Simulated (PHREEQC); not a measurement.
Predominance of Pb at 40 °C: total Pb 4e-06 mol/kgw, in an inert sodium salt; pH is set by adding NaOH or an inert acid, and the ionic strength runs from 0.0010 to 0.52 mol/kgw over the map. No CO2 enters from the air. The second axis is log10 of total S(6) in mol/kgw; Pb is present as Pb, under 0.21 atm of O2. Solids allowed: Litharge, Anglesite, Larnakite. Others were left out.  Each point names the form that holds most of the Pb.

All values are PHREEQC results (ion-association model, wateq4f.dat), not measurements.

```
log total S(6) | pH from 1 to 9 in steps of 0.5
  -0.9 | ABBBBBBBBBBBBCCCC
 -1.32 | AABBBBBBBBBBBCCCC
 -1.73 | AAABBBBBBBBBBCCCC
 -2.15 | AAAAAABBBBBBBCCCC
 -2.57 | AAAAAAAAAAAAACCCC
 -2.98 | AAAAAAAAAAAAACCCC
  -3.4 | AAAAAAAAAAAAACCCC
 -3.82 | AAAAAAAAAAAAAACCC
 -4.23 | AAAAAAAAAAAAAADCC
 -4.65 | AAAAAAAAAAAAAADDD
 -5.07 | AAAAAAAAAAAAAADDD
 -5.48 | AAAAAAAAAAAAAADDD
  -5.9 | AAAAAAAAAAAAAADDD
```

Key: A = Pb+2, B = PbSO4 (aq), C = Larnakite (solid), D = PbOH+.

Phases and species missing from the database can't appear, and slow reactions may keep a real system off this map. Away from 25 °C the constants follow the database's enthalpies or fits; those with neither stay at their 25 °C values.
